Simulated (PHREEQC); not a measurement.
Part of a PHREEQC output (ion-association model, phreeqc.dat) (species under 1e-09 mol/kgw left out):

```
Initial solution 1.

-----------------------------Solution composition------------------------------

	Elements           Molality       Moles

	Cl                3.600e-02   3.600e-02
	K                 1.640e-03   1.640e-03
	N(-3)             3.600e-02   3.600e-02
	P                 8.200e-04   8.200e-04

----------------------------Description of solution----------------------------

                                       pH  =   7.242      Charge balance
                                       pe  =   4.000
    Specific Conductance (µS/cm,  25°C)  = 4927
                        Density (g/cm³)  =   0.99777
                               Volume (L)  =   1.00430
                        Activity of water  =   0.999
                 Ionic strength (mol/kgw)  =   3.788e-02
                       Mass of water (kg)  =   1.000e+00
                 Total alkalinity (eq/kg)  =   8.200e-04
                       Temperature (°C)  =  25.00
                  Electrical balance (eq)  =   2.503e-13
 Percent error, 100*(Cat-|An|)/(Cat+|An|)  =   0.00
                               Iterations  =   7
                                  Total H  = 1.111573e+02
                                  Total O  = 5.550950e+01

----------------------------Distribution of species----------------------------

                                               Log       Log       Log    mole V
   Species          Molality    Activity  Molality  Activity     Gamma  cm³/mol

   OH-             2.128e-07   1.766e-07    -6.672    -6.753    -0.081     -3.91
   H+              6.619e-08   5.725e-08    -7.179    -7.242    -0.063      0.00
   H2O             5.551e+01   9.987e-01     1.744    -0.001     0.000     18.07
Cl            3.600e-02
   Cl-             3.600e-02   2.995e-02    -1.444    -1.524    -0.080     18.23
K             1.640e-03
   K+              1.639e-03   1.362e-03    -2.785    -2.866    -0.081      9.15
   KHPO4-          8.336e-07   7.034e-07    -6.079    -6.153    -0.074     38.31
N(-3)         3.600e-02
   NH4+            3.571e-02   2.932e-02    -1.447    -1.533    -0.086     18.09
   NH3             2.894e-04   2.919e-04    -3.539    -3.535     0.004     24.42
P             8.200e-04
   HPO4-2          5.296e-04   2.649e-04    -3.276    -3.577    -0.301      7.33
   H2PO4-          2.895e-04   2.443e-04    -3.538    -3.612    -0.074     33.40
   KHPO4-          8.336e-07   7.034e-07    -6.079    -6.153    -0.074     38.31
   PO4-3           1.073e-08   2.086e-09    -7.969    -8.681    -0.711    -21.89
   H3PO4           2.041e-09   2.059e-09    -8.690    -8.686     0.004     47.41

------------------------------Saturation indices-------------------------------

  Phase               SI** log IAP   log K(298 K,   1 atm)

  H2(g)           -22.53    -25.63   -3.10  H2
  H2O(g)           -1.50     -0.00    1.50  H2O
  NH3(g)           -5.33     -3.53    1.80  NH3
  O2(g)           -38.22    -41.11   -2.89  O2
  Sylvite          -5.29     -4.39    0.90  KCl

**For a gas, SI = log10(fugacity). Fugacity = pressure * phi / 1 atm.
  For ideal gases, phi = 1.
```

Question: What share of the P does its main species hold, and what mean charge does dissolved P carry?

Answer: HPO4-2 holds 65 % of the P; over all its species the charge per P is -1.65.

This is a speciation only: nothing precipitates in the calculation. Rows of some solids may be left out of the saturation table. The pe isn't typed and stays at its default of 4, so the indices of metals, sulfur and redox gases mean little.
